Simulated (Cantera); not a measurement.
Input (Python, Cantera) and output of one run.

```python
import numpy as np
import cantera as ct

gas_names = """
    H2O2 H2O
""".split()
cond_names = """
    Ti(a) Ti(b) Ti(L) Ti4O7(s) Ti4O7(L)
""".split()


# ... load() reads the species with a 1 bar reference pressure and builds the phases ...
species = {s.name: s for s in load("nasa_gas.yaml", gas_names) + load("nasa_condensed.yaml", cond_names)}
# Each term lists the table entries of one substance; the one whose range holds T is used.
reactions = {
    '7 H2O2(g) + 4 Ti = Ti4O7 + 7 H2O(g)':
        [(-7, ['H2O2']), (-4, ['Ti(a)', 'Ti(b)', 'Ti(L)']), (1, ['Ti4O7(s)', 'Ti4O7(L)']), (7, ['H2O'])],
}


def pick(names, T):
    return next(species[n] for n in names if species[n].thermo.min_temp <= T <= species[n].thermo.max_temp)


results = []
for label, terms in reactions.items():
    print(label)
    print("     T/K   dH/kJ  dS/(J/K)   dG/kJ   log10 K")
    for T in [2073, 2173, 2273, 2373, 2473, 2573, 2673, 2773, 2873, 2973]:
        used = [(nu, pick(names, T)) for nu, names in terms]
        dH = sum(nu * s.thermo.h(T) for nu, s in used) / 1e6
        dS = sum(nu * s.thermo.s(T) for nu, s in used) / 1e3
        dG = dH - T * dS / 1e3
        logK = -dG * 1e6 / (ct.gas_constant * T * np.log(10))
        results.append((label, T, dH, dS, dG, logK, [s.name for _, s in used]))
        print(f"{T:8g} {dH:8.1f} {dS:8.1f} {dG:8.1f} {logK:8.2f}")
```

Result:

```
7 H2O2(g) + 4 Ti = Ti4O7 + 7 H2O(g)
     T/K   dH/kJ  dS/(J/K)   dG/kJ   log10 K
    2073  -3948.6   -112.9  -3714.5    93.60
    2173  -3946.1   -111.7  -3703.3    89.02
    2273  -3943.5   -110.6  -3692.2    84.85
    2373  -3941.0   -109.5  -3681.2    81.03
    2473  -3938.4   -108.4  -3670.3    77.52
    2573  -3935.8   -107.4  -3659.5    74.29
    2673  -3933.2   -106.4  -3648.8    71.30
    2773  -3930.5   -105.4  -3638.2    68.53
    2873  -3927.8   -104.5  -3627.7    65.95
    2973  -3925.1   -103.5  -3617.3    63.55
```

Standard-state values (1 bar) from the NASA 1993 polynomials, evaluated with Cantera. Condensed species are held in their standard states even where they would react or evaporate.
